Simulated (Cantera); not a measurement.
A perfectly stirred reactor is fed with 3.45 % C₂H₄, 20.3 % O₂, 76.3 % N₂, equivalence ratio 0.51, at 5.80 bar; it is adiabatic with a 625 K inlet, and is followed from long to short residence time, starting on the burning branch (τ in s: 0.22, 0.066, 0.02, 0.0059, 0.0018, 0.00053, 0.00016, 4.7e-05, 1.4e-05, 4.2e-06).

Cantera simulation using GRI-Mech 3.0 (53 species, 325 reactions); the numbers are that mechanism's predictions, not measurements. GRI-Mech 3.0 was tuned for natural gas; its chemistry of ethylene as a main component is partial and can be far from experiment.

x: mole fraction; the columns are a selection and need not sum to one.

```tsv
τ (s)	T (K)	x C₂H₄	x O₂	x HCO	x NO₂	x N₂O	x CH₂O
0.22	1885	9.49e-7	0.0992	8.36e-10	4.70e-7	(withheld)	5.67e-8
0.066	1884	2.66e-6	0.0992	2.79e-9	2.43e-7	(withheld)	1.64e-7
0.020	1881	6.48e-6	0.0993	9.36e-9	1.83e-7	(withheld)	4.27e-7
0.0059	1875	1.45e-5	0.0994	3.32e-8	1.73e-7	(withheld)	1.07e-6
0.0018	1863	2.99e-5	0.0998	1.18e-7	1.55e-7	2.83e-6	2.60e-6
0.00053	1838	6.29e-5	0.101	4.42e-7	1.06e-7	(withheld)	6.63e-6
0.00016	1788	0.000139	0.103	1.63e-6	5.90e-8	(withheld)	1.76e-5
4.7e-5	1673	0.000443	0.110	6.17e-6	2.44e-8	(withheld)	6.11e-5
1.4e-5	625	0.0345	0.203	<1e-12	<1e-12	<1e-12	<1e-12
4.2e-6	625	0.0345	0.203	<1e-12	<1e-12	<1e-12	<1e-12
```

Problem. Some entries are withheld; supply them.

Solution. 
- 0.22, x N₂O: 5.90e-7
- 0.066, x N₂O: 7.78e-7
- 0.020, x N₂O: 1.22e-6
- 0.0059, x N₂O: 2.02e-6
- 0.00053, x N₂O: 3.06e-6
- 0.00016, x N₂O: 2.56e-6
- 4.7e-5, x N₂O: 1.54e-6
